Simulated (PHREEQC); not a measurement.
A solution holds 9.6 mmol/kgw CuCl2 and 37 mmol/kgw Na2SO4, at 25 °C. Closed to the air; pH follows from the charge balance.

Model: ion-association model, wateq4f.dat, run in PHREEQC.

Question: Give the saturation index SI = log(IAP/K) of Halite (NaCl), Brochantite (Cu4(OH)6SO4), before anything precipitates. Which could form?

Answer: Halite -4.69; Brochantite +2.48. Supersaturated: Brochantite. (pH 5.10.)

A positive SI says that a solid can form, not how fast.
